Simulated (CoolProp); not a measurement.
A simple Rankine cycle with R1234ze(Z): condensing at 331.15 K, boiler at 1.79 MPa, turbine inlet 391.9 K, turbine efficiency 0.9, pump efficiency 0.8, no recuperator. Each further row changes one setting.

Values from CoolProp's reference Helmholtz-energy equation of state, Akasaka 2019.

```
case                             thermal efficiency (%)  net work (kJ/kg)  heat in (kJ/kg)  turbine exit temperature (K)  volume ratio over the turbine
-------------------------------  ----------------------  ----------------  ---------------  ----------------------------  -----------------------------
as stated                                          10.5               [?]              218                         342.0                            [?]
turbine inlet 411.9 K                              10.6               [?]              245                         365.3                            [?]
condensing temperature 323.15 K                    11.9              27.2              229                         335.0                           5.16
boiler pressure 1.25 MPa                            8.1              18.8              232                         359.5                           2.64
turbine efficiency 0.8                              9.3              20.2              218                         344.6                           4.17
```

Fill in the missing entries.


- as stated, net work (kJ/kg): 22.9
- as stated, volume ratio over the turbine: 4.12
- turbine inlet 411.9 K, net work (kJ/kg): 26.0
- turbine inlet 411.9 K, volume ratio over the turbine: 3.90
